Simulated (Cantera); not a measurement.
A closed system holds: 1 mol SF6, 0.094 mol H2O, 0.98 mol N2, held at 773.15 K and 0.410 bar.

Cantera equilibrium calculation (NASA polynomials, part measured and part estimated; ideal gas, pure solids and liquids). Candidate condensed phases: H2O, H2SO4, S; 62 gas species. Equilibrium is a limit: real reactors are often held back by kinetics, nucleation or transport.

Base state: N2 0.452, SF6 0.440, HF 0.0867, SO2F2 0.0217 (mole fractions); condensed: gas only.

What changes in the equilibrium state with this change: temperature from 773.15 K to 3148 K?


| species | before | after |
|---|---|---|
| F | 2.17e-9 | 0.733 |
| N2 | 0.452 | 0.127 |
| S | <1e-9 | 0.0721 |
| SF6 | 0.440 | <1e-9 |
| SO2F2 | 0.0217 | <1e-9 |
| SF | <1e-9 | 0.0163 |
| S2 | <1e-9 | 0.0146 |
| HF | 0.0867 | 0.0243 |
| SO | <1e-9 | 0.00994 |
| SF2 | <1e-9 | 0.00138 |
The tables' values for S2F2 (SSF2) are old estimates; treat these amounts as uncertain.
